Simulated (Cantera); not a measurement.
A freely propagating, adiabatic, planar premixed flame of CH4 : C2H6 : O2 : N2 = 1 : 0.033 : 1.76 : 6.63 (molar parts), equivalence ratio 1.2, unburnt at 525 K and 1.01 bar; mixture-averaged transport, grid criteria slope 0.08 and curve 0.16, no radiation.

Computed with Cantera and GRI-Mech 3.0 (53 species, 325 reactions). Burning velocities carry a grid error of a few per cent, more on coarse grids.

Task: Predict: laminar burning velocity; thermal thickness; peak x(H2); peak x(CH2CO); peak x(H2O2).

Result: 
```
Quantity                      Value
------------------------  ---------
laminar burning velocity  92.2 cm/s
thermal thickness          0.355 mm
peak x(H2)                   0.0375
peak x(CH2CO)              0.000260
peak x(H2O2)                1.42e-5
```
